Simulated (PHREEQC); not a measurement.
0.12 g of hydrous ferric oxide (600 m²/g; 0.2 weak and 0.005 strong sites per Fe, Dzombak-Morel constants, diffuse double layer) in 1 kg of water with 0.05 mol/kgw of an inert sodium salt and 0.00064 mol/kgw MnCl2 and 1.1e-05 mol/kgw SrCl2, at 25 °C; the pH is set by adding NaOH or the inert anion's acid. No oxygen is let in. The system is closed to CO2. Nothing may precipitate in this run.

Base run: PHREEQC, ion-association model, wateq4f.dat. Each further column changes one thing. The table gives Mn sorbed (%).

| pH | base | no electrostatic term (-no_edl) | background salt from 0.05 to 0.005 mol/kgw | oxide from 0.12 to 0.6 g/kgw | 6.5e-05 mol/kgw CuSO4 added |
|---|---|---|---|---|---|
| 3 | 0.0 | 0.0 | 0.0 | 0.0 | 0.0 |
| 4 | 0.0 | 0.0 | 0.0 | 0.0 | 0.0 |
| 5.5 | 0.2 | 0.4 | 0.2 | 1.0 | 0.0 |
| 6.5 | 1.4 | 2.7 | 1.4 | 6.8 | 0.4 |
| 7.5 | 9.4 | 25.5 | 9.7 | 39.8 | 4.7 |
| 8.5 | 20.4 | 40.1 | 19.8 | 83.9 | 14.5 |
| 10 | 23.2 | 42.1 | 22.2 | 99.4 | 23.2 |
| 11 | 22.9 | 41.1 | 22.2 | 99.8 | 22.9 |

In at least one series the solution becomes supersaturated in solids that the run did not let form, among them Pyrochroite. The oxide is taken as insoluble; below pH 4 it would dissolve. The database's constant for dissolved Cu(OH)2 is higher than later reviews accept.
